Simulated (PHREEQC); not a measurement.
PHREEQC input (ion-association model, phreeqc.dat):

```
SOLUTION 1
  temp 20
  units mol/kgw
  pH 7 charge
  P 0.14
  Na 0.14
  N(5) 0.6
  C(4) 1 CO2(g) 0
END
```

Output (species under 1e-08 mol/kgw left out):

```
Initial solution 1.

-----------------------------Solution composition------------------------------

	Elements           Molality       Moles

	C(4)              3.392e-02   3.392e-02  Equilibrium with CO2(g)
	N(5)              6.000e-01   6.000e-01
	Na                1.400e-01   1.400e-01
	P                 1.400e-01   1.400e-01

----------------------------Description of solution----------------------------

                                       pH  =   0.452      Charge balance
                                       pe  =   4.000
    Specific Conductance (µS/cm,  20°C)  = 130796
                        Density (g/cm³)  =   1.02810
                               Volume (L)  =   1.02723
                        Activity of water  =   0.977
                 Ionic strength (mol/kgw)  =   6.047e-01
                       Mass of water (kg)  =   1.000e+00
                 Total alkalinity (eq/kg)  =  -6.000e-01
                       Total CO2 (mol/kg)  =   3.392e-02
                       Temperature (°C)  =  20.00
                  Electrical balance (eq)  =   1.669e-12
 Percent error, 100*(Cat-|An|)/(Cat+|An|)  =   0.00
                               Iterations  =  13
                                  Total H  = 1.118924e+02
                                  Total O  = 5.793405e+01

----------------------------Distribution of species----------------------------

                                               Log       Log       Log    mole V
   Species          Molality    Activity  Molality  Activity     Gamma  cm³/mol

   H+              4.647e-01   3.530e-01    -0.333    -0.452    -0.119      0.00
   H2O             5.551e+01   9.766e-01     1.744    -0.010     0.000     18.05
C(4)          3.392e-02
   CO2             3.388e-02   3.894e-02    -1.470    -1.410     0.060     34.19
   (CO2)2          2.043e-05   2.348e-05    -4.690    -4.629     0.060     68.37
   HCO3-           6.546e-08   4.472e-08    -7.184    -7.350    -0.166     26.43
N(5)          6.000e-01
   NO3-            6.000e-01   3.591e-01    -0.222    -0.445    -0.223     29.74
Na            1.400e-01
   Na+             1.400e-01   1.007e-01    -0.854    -0.997    -0.143     -0.80
P             1.400e-01
   H3PO4           1.353e-01   1.556e-01    -0.869    -0.808     0.060     47.12
   H2PO4-          4.656e-03   3.181e-03    -2.332    -2.497    -0.166     34.63

------------------------------Saturation indices-------------------------------

  Phase               SI** log IAP   log K(293 K,   1 atm)

  CO2(g)           -0.00     -1.41   -1.41  CO2	 Pressure   1.0 atm, phi 0.994
  H2(g)            -8.94    -12.03   -3.09  H2
  H2O(g)           -1.64     -0.01    1.63  H2O
  O2(g)           -67.12    -69.98   -2.85  O2

**For a gas, SI = log10(fugacity). Fugacity = pressure * phi / 1 atm.
  For ideal gases, phi = 1.
```

No solid was allowed to form. Species that the database lacks are ignored. Rows of some solids may be left out of the saturation table. The pe isn't typed and stays at its default of 4, so the indices of metals, sulfur and redox gases mean little.
